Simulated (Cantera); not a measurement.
Standard-state values (1 bar) from the NASA 1993 polynomials, evaluated with Cantera. Values are per mole of reaction as written; species without (g) are pure solids or liquids, kept so even where they would boil at 1 bar.

Question: Between 300 and 1523 K, where is each reaction favourable under standard conditions?
- 3 Ni3S2 + 4 NH3(g) → 6 H2S(g) + 9 Ni + 2 N2(g)

Answer: 
- 3 Ni3S2 + 4 NH3(g) → 6 H2S(g) + 9 Ni + 2 N2(g): ΔG° is 496 kJ at 300 K and -162 kJ at 1523 K; it changes sign between 1073 and 1223 K. ΔH° is 365 kJ and ΔS° 346 J/K at 1523 K.
